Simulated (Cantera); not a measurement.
## Dilute partial oxidation

An isothermal, constant-pressure homogeneous reactor starts with C₂H₆ : O₂ : N₂ = 0.0087 : 0.021 : 1 (molar parts), at 1048 K and 10500 Torr.

Model: GRI-Mech 3.0 (53 species, 325 reactions), integrated in Cantera. The pressure lies above the range GRI-Mech 3.0 was tuned for (to about 10 atm). The temperature is held fixed by assumption; the heat of reaction is taken as removed at once.

| t (s) | x C₂H₆ | x O₂ | x NO | x H₂O | x HCN | x NO₂ |
|---|---|---|---|---|---|---|
| 0.000200 | 0.00845 | 0.0204 | <1e-12 | 1.16e-9 | <1e-12 | <1e-12 |
| 0.000570 | 0.00845 | 0.0204 | <1e-12 | 6.20e-9 | <1e-12 | <1e-12 |
| 0.00162 | 0.00845 | 0.0204 | <1e-12 | 3.93e-8 | <1e-12 | <1e-12 |
| 0.00462 | 0.00845 | 0.0204 | <1e-12 | 4.57e-7 | <1e-12 | <1e-12 |
| 0.0132 | 0.00844 | 0.0204 | <1e-12 | 7.48e-6 | <1e-12 | <1e-12 |
| 0.0375 | 0.00830 | 0.0203 | <1e-12 | 0.000136 | <1e-12 | <1e-12 |
| 0.107 | 3.49e-5 | 0.000736 | 3.74e-11 | 0.0212 | 3.89e-11 | 1.66e-11 |
| 0.304 | 2.35e-5 | 4.21e-5 | 2.21e-11 | 0.0215 | 4.20e-11 | 1.16e-12 |
| 0.866 | 1.76e-5 | 5.91e-6 | 1.82e-11 | 0.0215 | 4.25e-11 | <1e-12 |
| 2.47 | 1.52e-5 | 1.11e-6 | 1.82e-11 | 0.0215 | 4.27e-11 | <1e-12 |
| 7.02 | 1.40e-5 | 1.04e-7 | 1.82e-11 | 0.0214 | 4.27e-11 | <1e-12 |
| 20.0 | 1.40e-5 | 3.86e-10 | 1.12e-11 | 0.0213 | 4.27e-11 | <1e-12 |
x: mole fraction; the columns are a selection and need not sum to one.

Equilibrium at this temperature and pressure: C₂H₆ <1e-12, O₂ <1e-12, NO <1e-12, H₂O 0.0137, HCN 2.64e-8, NO₂ <1e-12 (gas phase only).
